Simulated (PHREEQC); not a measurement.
0.75 mol of Pyrite (FeS2) reacts with 1 kg of water holding 0.00043 mol KCl at 25 °C by the database's rate law, with log area 1.4 (m² per mol), exponents 0.67, 0.5 (O2) and -0.11 (H+). Oxygen alone is held at its pressure in air (log pO2 = -0.68). The system is closed to CO2. The run lets Hematite, Sylvite, Jarosite-K precipitate or redissolve, and no other solid.

Computed with PHREEQC (ion-association model, phreeqc.dat).

| time (s) | pH | dissolved Fe (mol/kgw) | dissolved S (mol/kgw) | Hematite (mol) |
|---|---|---|---|---|
| 5000000 | 1.45 | 3.73e-5 | 0.0307 | 0.00765 |
| 1.50e7 | 1.09 | 0.000779 | 0.0824 | 0.0202 |
| 2.50e7 | 0.93 | 0.00310 | 0.130 | 0.0308 |
| 3.50e7 | 0.84 | 0.00731 | 0.174 | 0.0397 |
| 4.50e7 | 0.77 | 0.0132 | 0.216 | 0.0473 |
| 5.00e7 | 0.75 | 0.0167 | 0.237 | 0.0506 |
| 6.00e7 | 0.71 | 0.0246 | 0.277 | 0.0566 |
| 7.00e7 | 0.68 | 0.0333 | 0.315 | 0.0619 |
| 8.00e7 | 0.65 | 0.0425 | 0.353 | 0.0665 |

Hematite from the start (pH 1.45).
